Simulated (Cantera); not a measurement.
# Thermodynamics of silicon oxide and oxynitride deposition, feed SiF4 + NO

Feed: 1 mol SiF4, 2.6 mol NO.

Cantera equilibrium calculation (NASA polynomials, part measured and part estimated; ideal gas, pure solids and liquids). Candidate condensed phases: Si, SiO2, Si2N2O, Si3N4; 28 gas species. The tables' values for SiF2, SiF3 are old estimates. The tables hold silica as quartz up to 1696 K and as liquid above; real silica turns to tridymite and cristobalite and melts near 1996 K. The numbers say what is thermodynamically allowed, not how fast it happens.

Problem. Map the stable condensed phases over T = 1175, 1225, 1275, 1325, 1375, 1425, 1475, 1525, 1575, 1625, 1675, 1725, 1775, 1825 °C and P in Pa = 5, 17, 59, 210, 710, 2400, 8400, 29000, 100000.

Solution. 
```
T in °C \ P in Pa
              5     17     59    210    710   2400   8400  29000 100000
   1825       A      A      A      A      A      A      A      A      A
   1775       A      A      A      A      A      A      A      A      A
   1725       A      A      A      A      A      A      A      A      A
   1675       A      A      A      A      A      A      A      A      A
   1625       A      A      A      A      A      A      A      A      A
   1575       A      A      A      A      A      A      A      A      A
   1525       A      A      A      A      A      A      A      A      A
   1475       A      A      A      A      A      A      A      A      A
   1425       B      B      A      A      A      A      A      A      A
   1375       B      A      A      A      A      A      A      A      A
   1325       B      A      A      A      A      A      A      A      A
   1275       A      A      A      A      A      A      A      A      A
   1225       A      A      A      A      A      A      A      A      A
   1175       A      A      A      A      A      A      A      A      A
```
A: gas only; B: SiO2.
